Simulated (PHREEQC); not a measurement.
Predominance of Ag at 40 °C: total Ag 0.0001 mol/kgw, Cl 0.001, S(6) 0.00065, in an inert sodium salt; pH is set by adding NaOH or an inert acid, and the ionic strength runs from 0.015 to 0.46 mol/kgw over the map. No CO2 enters from the air. The second axis is pe, inside the stability field of water, with full redox equilibrium. Only these solids could form: Cerargyrite, Ag2O, Ag2SO4, Acanthite, AgMetal.  Each point names the form that holds most of the Ag.

All values are PHREEQC results (ion-association model, wateq4f.dat), not measurements.

Problem. Which form predominates at each of these points? (1) pH 4, pe -1 (Eh -0.06 V); (2) pH 2, pe 14 (Eh 0.87 V); (3) pH 3, pe 0.5 (Eh 0.03 V); (4) pH 6, pe 11 (Eh 0.68 V); (5) pH 8, pe 3.5 (Eh 0.22 V); (6) pH 11, pe 3.5 (Eh 0.22 V).

Solution. (1) Acanthite (solid); (2) Cerargyrite (solid); (3) Acanthite (solid); (4) Cerargyrite (solid); (5) AgMetal (solid); (6) AgMetal (solid).

Phases and species missing from the database can't appear, and slow reactions may keep a real system off this map. Constants without temperature data keep their 25 °C values here. Bromine and chlorine redox is not in the database.
